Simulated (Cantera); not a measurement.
Input (Python, Cantera) and output of one run.

```python
import numpy as np
import cantera as ct

gas_names = """
    C CCL CCL2 CCL3 CCL4 CH CHCL CHCL3 CH2 CH2CL2 CH3 CH3CL CH4 C2 C2CL2 C2CL4 C2CL6 C2H C2HCL
    C2H2,acetylene C2H2,vinylidene C2H3,vinyl C2H4 C2H5 C2H6 C3 C3H3,propargyl C3H4,allene C3H4,propyne
    C3H4,cyclo- C3H5,allyl C3H6,propylene C3H6,cyclo- C3H7,n-propyl C3H7,i-propyl C3H8 C4 C4H2
    C4H4,1,3-cyclo- C4H6,butadiene C4H6,2-butyne C4H6,cyclo- C4H8,1-butene C4H8,cis2-buten
    C4H8,tr2-butene C4H8,isobutene C4H8,cyclo- C4H9,n-butyl C4H9,i-butyl C4H9,s-butyl C4H9,t-butyl
    C4H10,isobutane C4H10,n-butane C5 C5H6,1,3cyclo- C5H8,cyclo- C5H10,1-pentene C5H10,cyclo-
    C5H11,pentyl C5H11,t-pentyl C5H12,n-pentane C5H12,i-pentane CH3C(CH3)2CH3 C6H2 C6H5,phenyl C6H6
    C6H10,cyclo- C6H12,1-hexene C6H12,cyclo- C6H13,n-hexyl C7H7,benzyl C7H8 C7H14,1-heptene
    C7H15,n-heptyl C7H16,n-heptane C8H8,styrene C8H10,ethylbenz C8H16,1-octene C8H17,n-octyl
    C8H18,isooctane C8H18,n-octane C9H19,n-nonyl C10H8,naphthale C10H21,n-decyl C12H9,o-bipheny
    C12H10,bipheny CL CL2 H HCL H2 Si SiC SiC2 SiC4H12 SiCL SiCL2 SiCL3 SiCL4 SiH SiHCL3 SiH2 SiH2CL2
    SiH3 SiH3CL SiH4 Si2 Si2C Si3
""".split()
cond_names = """
    C(gr) C6H6(L) C7H8(L) C8H18(L),n-octa Si(cr) Si(L) SiC(b)
""".split()


def load(file, names, dense=False):
    # The tables refer to 1 bar. Condensed volumes are neglected.
    table = {s.name: s for s in ct.Species.list_from_file(file)}
    out = []
    for n in names:
        d = dict(table[n].input_data)
        d["thermo"] = dict(d["thermo"], **{"reference-pressure": 1e5})
        if dense:
            d["equation-of-state"] = {"model": "constant-volume", "density": "1e6 g/cm^3"}
        out.append(ct.Species.from_dict(d))
    return out


gas = ct.Solution(thermo="ideal-gas", species=load("nasa_gas.yaml", gas_names))
cond = {s.name: ct.Solution(thermo="fixed-stoichiometry", species=[s], name=s.name)
        for s in load("nasa_condensed.yaml", cond_names, dense=True)}
atoms = {
    'SiHCl3': {'Si': 1, 'H': 1, 'CL': 3},
    'C2H2': {'C': 2, 'H': 2},
    'H2': {'H': 2},
    'CH4': {'C': 1, 'H': 4},
}
top_T = {'C(gr)': 4500, 'SiC(b)': 3050}  # K; cautious upper limits of use, not melting points


def equilibrate(T, P, feed):
    n = {}
    for name, mol in feed.items():
        for a, k in atoms[name].items():
            n[a] = n.get(a, 0.0) + k * mol
    gas.TPX = T, P, n
    mass = sum(n.values()) * gas.mean_molecular_weight
    gas.equilibrate("TP")
    valid = [c for c in cond.values() if c.min_temp <= T <= top_T.get(c.name, c.max_temp)]
    mix = ct.Mixture([(gas, mass / gas.mean_molecular_weight)] + [(c, 0.0) for c in valid])
    mix.T, mix.P = T, P
    mix.equilibrate("TP", solver="vcs", rtol=1e-11, max_steps=5000)
    return mix


results = []
P = 660  # Pa
for T in [1198, 1273, 1348, 1423, 1498, 1573, 1648, 1723, 1798, 1873, 1948, 2023]:
    for m in [0.35, 0.4, 0.47, 0.54, 0.63, 0.72, 0.84, 0.97, 1.1, 1.3, 1.5, 1.8, 2]:
        feed = {'SiHCl3': 1, 'C2H2': 0.093, 'H2': 1, 'CH4': m}  # mol
        mix = equilibrate(T, P, feed)
        results.append((T, P, feed, dict(zip(mix.species_names, mix.species_moles))))

for T, P, feed, n in results:
    print(f"{T:7g} {feed['CH4']:10.4g}  " + (" + ".join(c for c in cond_names if n.get(c, 0) > 1e-12) or "gas only"))
```

Output:

```
   1198       0.35  SiC(b)
   1198        0.4  SiC(b)
   1198       0.47  SiC(b)
   1198       0.54  SiC(b)
   1198       0.63  C(gr) + SiC(b)
   1198       0.72  C(gr) + SiC(b)
   1198       0.84  C(gr) + SiC(b)
   1198       0.97  C(gr) + SiC(b)
   1198        1.1  C(gr) + SiC(b)
   1198        1.3  C(gr) + SiC(b)
   1198        1.5  C(gr) + SiC(b)
   1198        1.8  C(gr) + SiC(b)
   1198          2  C(gr) + SiC(b)
   1273       0.35  SiC(b)
   1273        0.4  SiC(b)
   1273       0.47  SiC(b)
   1273       0.54  SiC(b)
   1273       0.63  C(gr) + SiC(b)
   1273       0.72  C(gr) + SiC(b)
   1273       0.84  C(gr) + SiC(b)
   1273       0.97  C(gr) + SiC(b)
   1273        1.1  C(gr) + SiC(b)
   1273        1.3  C(gr) + SiC(b)
   1273        1.5  C(gr) + SiC(b)
   1273        1.8  C(gr) + SiC(b)
   1273          2  C(gr) + SiC(b)
   1348       0.35  SiC(b)
   1348        0.4  SiC(b)
   1348       0.47  SiC(b)
   1348       0.54  SiC(b)
   1348       0.63  SiC(b)
   1348       0.72  C(gr) + SiC(b)
   1348       0.84  C(gr) + SiC(b)
   1348       0.97  C(gr) + SiC(b)
   1348        1.1  C(gr) + SiC(b)
   1348        1.3  C(gr) + SiC(b)
   1348        1.5  C(gr) + SiC(b)
   1348        1.8  C(gr) + SiC(b)
   1348          2  C(gr) + SiC(b)
   1423       0.35  SiC(b)
   1423        0.4  SiC(b)
   1423       0.47  SiC(b)
   1423       0.54  SiC(b)
   1423       0.63  SiC(b)
   1423       0.72  C(gr) + SiC(b)
   1423       0.84  C(gr) + SiC(b)
   1423       0.97  C(gr) + SiC(b)
   1423        1.1  C(gr) + SiC(b)
   1423        1.3  C(gr) + SiC(b)
   1423        1.5  C(gr) + SiC(b)
   1423        1.8  C(gr) + SiC(b)
   1423          2  C(gr) + SiC(b)
   1498       0.35  SiC(b)
   1498        0.4  SiC(b)
   1498       0.47  SiC(b)
   1498       0.54  SiC(b)
   1498       0.63  SiC(b)
   1498       0.72  C(gr) + SiC(b)
   1498       0.84  C(gr) + SiC(b)
   1498       0.97  C(gr) + SiC(b)
   1498        1.1  C(gr) + SiC(b)
   1498        1.3  C(gr) + SiC(b)
   1498        1.5  C(gr) + SiC(b)
   1498        1.8  C(gr) + SiC(b)
   1498          2  C(gr) + SiC(b)
   1573       0.35  SiC(b)
   1573        0.4  SiC(b)
   1573       0.47  SiC(b)
   1573       0.54  SiC(b)
   1573       0.63  SiC(b)
   1573       0.72  C(gr) + SiC(b)
   1573       0.84  C(gr) + SiC(b)
   1573       0.97  C(gr) + SiC(b)
   1573        1.1  C(gr) + SiC(b)
   1573        1.3  C(gr) + SiC(b)
   1573        1.5  C(gr) + SiC(b)
   1573        1.8  C(gr) + SiC(b)
   1573          2  C(gr) + SiC(b)
   1648       0.35  SiC(b)
   1648        0.4  SiC(b)
   1648       0.47  SiC(b)
   1648       0.54  SiC(b)
   1648       0.63  C(gr) + SiC(b)
   1648       0.72  C(gr) + SiC(b)
   1648       0.84  C(gr) + SiC(b)
   1648       0.97  C(gr) + SiC(b)
   1648        1.1  C(gr) + SiC(b)
   1648        1.3  C(gr) + SiC(b)
   1648        1.5  C(gr) + SiC(b)
   1648        1.8  C(gr) + SiC(b)
   1648          2  C(gr) + SiC(b)
   1723       0.35  SiC(b)
   1723        0.4  SiC(b)
   1723       0.47  SiC(b)
   1723       0.54  SiC(b)
   1723       0.63  C(gr) + SiC(b)
   1723       0.72  C(gr) + SiC(b)
   1723       0.84  C(gr) + SiC(b)
   1723       0.97  C(gr) + SiC(b)
   1723        1.1  C(gr) + SiC(b)
   1723        1.3  C(gr) + SiC(b)
   1723        1.5  C(gr) + SiC(b)
   1723        1.8  C(gr) + SiC(b)
   1723          2  C(gr) + SiC(b)
   1798       0.35  SiC(b)
   1798        0.4  SiC(b)
   1798       0.47  SiC(b)
   1798       0.54  C(gr) + SiC(b)
   1798       0.63  C(gr) + SiC(b)
   1798       0.72  C(gr) + SiC(b)
   1798       0.84  C(gr) + SiC(b)
   1798       0.97  C(gr) + SiC(b)
   1798        1.1  C(gr) + SiC(b)
   1798        1.3  C(gr) + SiC(b)
   1798        1.5  C(gr) + SiC(b)
   1798        1.8  C(gr) + SiC(b)
   1798          2  C(gr) + SiC(b)
   1873       0.35  SiC(b)
   1873        0.4  SiC(b)
   1873       0.47  C(gr) + SiC(b)
   1873       0.54  C(gr) + SiC(b)
   1873       0.63  C(gr) + SiC(b)
   1873       0.72  C(gr) + SiC(b)
   1873       0.84  C(gr) + SiC(b)
   1873       0.97  C(gr) + SiC(b)
   1873        1.1  C(gr) + SiC(b)
   1873        1.3  C(gr) + SiC(b)
   1873        1.5  C(gr) + SiC(b)
   1873        1.8  C(gr) + SiC(b)
   1873          2  C(gr) + SiC(b)
   1948       0.35  SiC(b)
   1948        0.4  SiC(b)
   1948       0.47  C(gr) + SiC(b)
   1948       0.54  C(gr) + SiC(b)
   1948       0.63  C(gr) + SiC(b)
   1948       0.72  C(gr) + SiC(b)
   1948       0.84  C(gr) + SiC(b)
   1948       0.97  C(gr) + SiC(b)
   1948        1.1  C(gr) + SiC(b)
   1948        1.3  C(gr) + SiC(b)
   1948        1.5  C(gr) + SiC(b)
   1948        1.8  C(gr) + SiC(b)
   1948          2  C(gr) + SiC(b)
   2023       0.35  SiC(b)
   2023        0.4  C(gr) + SiC(b)
   2023       0.47  C(gr) + SiC(b)
   2023       0.54  C(gr) + SiC(b)
   2023       0.63  C(gr) + SiC(b)
   2023       0.72  C(gr) + SiC(b)
   2023       0.84  C(gr) + SiC(b)
   2023       0.97  C(gr) + SiC(b)
   2023        1.1  C(gr) + SiC(b)
   2023        1.3  C(gr) + SiC(b)
   2023        1.5  C(gr) + SiC(b)
   2023        1.8  C(gr) + SiC(b)
   2023          2  C(gr) + SiC(b)
```

These are equilibrium values from Cantera (NASA tables, ideal gas, pure condensed phases), not measurements of a reactor. The tables' values for SiCl3 are old estimates.
